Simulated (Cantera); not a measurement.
Cantera with NASA thermochemical tables; ideal gases at 1 bar, condensed phases pure. Values are per mole of reaction as written; species without (g) are pure solids or liquids, kept so even where they would boil at 1 bar.

Task: Between 850 and 1000 K, where is each reaction favourable under standard conditions?
- 7 C₂H₄(g) + 6 HCl(g) = 4 C₃H₈(g) + 2 CHCl₃(g)

Result: 
- 7 C₂H₄(g) + 6 HCl(g) = 4 C₃H₈(g) + 2 CHCl₃(g): ΔG° is 403 kJ at 850 K and 551 kJ at 1000 K; it stays positive (K < 1). ΔH° is -430 kJ and ΔS° -981 J/K at 1000 K.
